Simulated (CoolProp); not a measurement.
The fluid at 293.15 K and 0.00974 MPa is throttled through a valve to 0.00671 MPa with no heat exchange. The same conditions are run with several fluids, on thermodynamics alone (safety and materials aside).

Computed with CoolProp (reference Helmholtz-energy equation of state of each fluid (tetrahydrofuran: Fiedler 2023; R1234ze(E): Thol 2016; c-C4F8 (RC318): Platzer 1990; methane: Setzmann 1991; R236EA: Rui 2013)). The equations of Platzer and Polt are older, rougher fits.

```tsv
fluid	temperature change (K)	final density (kg/m³)
tetrahydrofuran	-0.1	?
R1234ze(E)	-0.1	?
c-C4F8 (RC318)	-0.0	?
methane	-0.0	?
R236EA	-0.1	?
```

**Question.** Fill in the missing entries.

**Answer.** 
- tetrahydrofuran, final density (kg/m³): 0.199
- R1234ze(E), final density (kg/m³): 0.315
- c-C4F8 (RC318), final density (kg/m³): 0.552
- methane, final density (kg/m³): 0.0442
- R236EA, final density (kg/m³): 0.420
